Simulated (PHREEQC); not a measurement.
PHREEQC input (ion-association model, wateq4f.dat):

```
SOLUTION 1
  temp 25
  units mol/kgw
  pH 7 charge
  Cl 0.22032
  Ni 0.11
END
```

Output:

```
Initial solution 1.

-----------------------------Solution composition------------------------------

	Elements           Molality       Moles

	Cl                2.203e-01   2.203e-01
	Ni                1.100e-01   1.100e-01

----------------------------Description of solution----------------------------

                                       pH  =   3.601      Charge balance
                                       pe  =   4.000
                        Activity of water  =   0.995
                 Ionic strength (mol/kgw)  =   2.923e-01
                       Mass of water (kg)  =   1.000e+00
                 Total alkalinity (eq/kg)  =  -3.200e-04
                       Temperature (°C)  =  25.00
                  Electrical balance (eq)  =   1.095e-12
 Percent error, 100*(Cat-|An|)/(Cat+|An|)  =   0.00
                               Iterations  =   7
                                  Total H  = 1.110128e+02
                                  Total O  = 5.550622e+01

----------------------------Distribution of species----------------------------

                                               Log       Log       Log    mole V
   Species          Molality    Activity  Molality  Activity     Gamma  cm³/mol

   H+              3.200e-04   2.506e-04    -3.495    -3.601    -0.106      0.00
   OH-             5.877e-11   3.973e-11   -10.231   -10.401    -0.170     (0)
   H2O             5.551e+01   9.947e-01     1.744    -0.002     0.000     18.07
Cl            2.203e-01
   Cl-             1.992e-01   1.360e-01    -0.701    -0.866    -0.166     (0)
   NiCl+           1.259e-02   9.241e-03    -1.900    -2.034    -0.134     (0)
   NiCl2           4.267e-03   4.564e-03    -2.370    -2.341     0.029     (0)
H(0)          8.316e-19
   H2              4.158e-19   4.447e-19   -18.381   -18.352     0.029     (0)
Ni            1.100e-01
   Ni+2            9.314e-02   2.705e-02    -1.031    -1.568    -0.537     (0)
   NiCl+           1.259e-02   9.241e-03    -1.900    -2.034    -0.134     (0)
   NiCl2           4.267e-03   4.564e-03    -2.370    -2.341     0.029     (0)
   NiOH+           2.019e-08   1.482e-08    -7.695    -7.829    -0.134     (0)
   Ni(OH)2         3.983e-14   4.260e-14   -13.400   -13.371     0.029     (0)
   Ni(OH)3-        2.303e-21   1.691e-21   -20.638   -20.772    -0.134     (0)
O(0)          0.000e+00
   O2              0.000e+00   0.000e+00   -55.710   -55.681     0.029     (0)

------------------------------Saturation indices-------------------------------

  Phase               SI** log IAP   log K(298 K,   1 atm)

  Bunsenite        -6.82      5.63   12.45  NiO
  H2(g)           -15.20    -18.35   -3.15  H2
  H2O(g)           -1.51     -0.00    1.51  H2O
  Ni(OH)2          -5.17      5.63   10.80  Ni(OH)2
  O2(g)           -52.79    -55.68   -2.89  O2

**For a gas, SI = log10(fugacity). Fugacity = pressure * phi / 1 atm.
  For ideal gases, phi = 1.
```

Precipitation was switched off in this run. Species that the database lacks are ignored. Rows of some solids may be left out of the saturation table. The pe isn't typed and stays at its default of 4, so the indices of metals, sulfur and redox gases mean little.
